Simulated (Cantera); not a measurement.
**Ignition delay**

Mixture: C₂H₄ : O₂ : N₂ = 1 : 1.67 : 11 (molar parts), at 1.10 bar, adiabatic and at constant volume. Ignition delay is the time to a rise of 400 K.

Computed with Cantera and GRI-Mech 3.0 (53 species, 325 reactions). GRI-Mech 3.0 was tuned for natural gas; its chemistry of ethylene as a main component is partial and can be far from experiment. Where the delays flatten at high temperature, the 400 K rule measures the pace of heat release, not the induction time.

| T0 (K) | delay (ms) |
|---|---|
| 1148 | 2.72 |
| 1223 | 0.372 |
| 1298 | 0.120 |
| 1373 | 0.0644 |
| 1448 | 0.0418 |
| 1523 | 0.0299 |
| 1598 | 0.0227 |
| 1673 | 0.0179 |
| 1748 | 0.0145 |

```json
{
  "apparent activation energy between 1598 and 1748 K": "69 kJ/mol"
}
```
